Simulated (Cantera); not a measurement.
Cantera run:

```python
import numpy as np
import cantera as ct

gas_names = """
    C CCL CCL2 CCL3 CCL4 CH CHCL CHCL3 CH2 CH2CL2 CH3 CH3CL CH4 C2 C2CL2 C2CL4 C2CL6 C2H C2HCL
    C2H2,acetylene C2H2,vinylidene C2H3,vinyl C2H4 C2H5 C2H6 C3 C3H3,propargyl C3H4,allene C3H4,propyne
    C3H4,cyclo- C3H5,allyl C3H6,propylene C3H6,cyclo- C3H7,n-propyl C3H7,i-propyl C3H8 C4 C4H2
    C4H4,1,3-cyclo- C4H6,butadiene C4H6,2-butyne C4H6,cyclo- C4H8,1-butene C4H8,cis2-buten
    C4H8,tr2-butene C4H8,isobutene C4H8,cyclo- C4H9,n-butyl C4H9,i-butyl C4H9,s-butyl C4H9,t-butyl
    C4H10,isobutane C4H10,n-butane C5 C5H6,1,3cyclo- C5H8,cyclo- C5H10,1-pentene C5H10,cyclo-
    C5H11,pentyl C5H11,t-pentyl C5H12,n-pentane C5H12,i-pentane CH3C(CH3)2CH3 C6H2 C6H5,phenyl C6H6
    C6H10,cyclo- C6H12,1-hexene C6H12,cyclo- C6H13,n-hexyl C7H7,benzyl C7H8 C7H14,1-heptene
    C7H15,n-heptyl C7H16,n-heptane C8H8,styrene C8H10,ethylbenz C8H16,1-octene C8H17,n-octyl
    C8H18,isooctane C8H18,n-octane C9H19,n-nonyl C10H8,naphthale C10H21,n-decyl C12H9,o-bipheny
    C12H10,bipheny CL CL2 H HCL H2 Ti TiCL TiCL2 TiCL3 TiCL4
""".split()
cond_names = """
    C(gr) C6H6(L) C7H8(L) C8H18(L),n-octa Ti(a) Ti(b) Ti(L) TiC(s) TiC(L) TiCL2(s) TiCL3(s) TiCL4(L)
""".split()


def load(file, names, dense=False):
    # The tables refer to 1 bar. Condensed volumes are neglected.
    table = {s.name: s for s in ct.Species.list_from_file(file)}
    out = []
    for n in names:
        d = dict(table[n].input_data)
        d["thermo"] = dict(d["thermo"], **{"reference-pressure": 1e5})
        if dense:
            d["equation-of-state"] = {"model": "constant-volume", "density": "1e6 g/cm^3"}
        out.append(ct.Species.from_dict(d))
    return out


gas = ct.Solution(thermo="ideal-gas", species=load("nasa_gas.yaml", gas_names))
cond = {s.name: ct.Solution(thermo="fixed-stoichiometry", species=[s], name=s.name)
        for s in load("nasa_condensed.yaml", cond_names, dense=True)}
atoms = {
    'TiCl4': {'Ti': 1, 'CL': 4},
    'CH4': {'C': 1, 'H': 4},
}
top_T = {'C(gr)': 4500, 'TiCL2(s)': 1300, 'TiCL3(s)': 1000}  # K; cautious upper limits of use, not melting points


def equilibrate(T, P, feed):
    n = {}
    for name, mol in feed.items():
        for a, k in atoms[name].items():
            n[a] = n.get(a, 0.0) + k * mol
    gas.TPX = T, P, n
    mass = sum(n.values()) * gas.mean_molecular_weight
    gas.equilibrate("TP")
    valid = [c for c in cond.values() if c.min_temp <= T <= top_T.get(c.name, c.max_temp)]
    mix = ct.Mixture([(gas, mass / gas.mean_molecular_weight)] + [(c, 0.0) for c in valid])
    mix.T, mix.P = T, P
    mix.equilibrate("TP", solver="vcs", rtol=1e-11, max_steps=5000)
    return mix


results = []
feed = {'TiCl4': 1, 'CH4': 3.9}  # mol
T = 1525  # K
for P in [10, 32, 100, 320, 1000, 3200, 10000, 32000, 100000]:
    mix = equilibrate(T, P, feed)
    results.append((T, P, feed, dict(zip(mix.species_names, mix.species_moles))))

top = {s: max(r[3][s] / sum(r[3][g] for g in gas_names) for r in results) for s in gas_names}
cols = sorted((s for s in top if top[s] > 1e-05), key=lambda s: -top[s])[:5]
seen = [c for c in cond_names if any(r[3].get(c, 0) > 1e-12 for r in results)]
print("log10 of partial pressures in bar; condensed amounts in mol")
print(f"{'P/Pa':>10s}" + "".join(f"{s[:9]:>10s}" for s in cols + seen))
for T, P, feed, n in results:
    ng = sum(n[g] for g in gas_names)
    print(f"{P:10.4g}" + "".join(f"{np.log10(max(n[s] / ng * P / 1e5, 1e-99)):10.3f}" for s in cols)
          + "".join(f"{n.get(c, 0):10.4g}" for c in seen))
```

Output:

```
log10 of partial pressures in bar; condensed amounts in mol
      P/Pa        H2       HCL     TiCL3     TiCL4         H     C(gr)    TiC(s)
        10    -4.228    -4.392    -7.342    -9.198    -6.740     2.905    0.9948
        32    -3.722    -3.888    -6.587    -8.191    -6.487     2.909    0.9912
       100    -3.226    -3.394    -5.851    -7.210    -6.239     2.915    0.9849
       320    -2.719    -2.893    -5.106    -6.217    -5.986     2.926    0.9735
      1000    -2.221    -2.404    -4.387    -5.258    -5.737     2.946    0.9539
      3200    -1.711    -1.911    -3.673    -4.305    -5.482      2.98    0.9195
     1e+04    -1.208    -1.436    -3.003    -3.413    -5.230     3.033    0.8656
   3.2e+04    -0.690    -0.964    -2.364    -2.561    -4.971     3.111    0.7862
     1e+05    -0.179    -0.516    -1.787    -1.791    -4.716     3.201    0.6888
```

Method: chemical equilibrium by Gibbs-energy minimisation in Cantera with the NASA 1993 tables (ideal gas, pure condensed phases). The tables' values for TiCl2 are old estimates; treat these amounts as uncertain. TiC: taken at fixed stoichiometry.
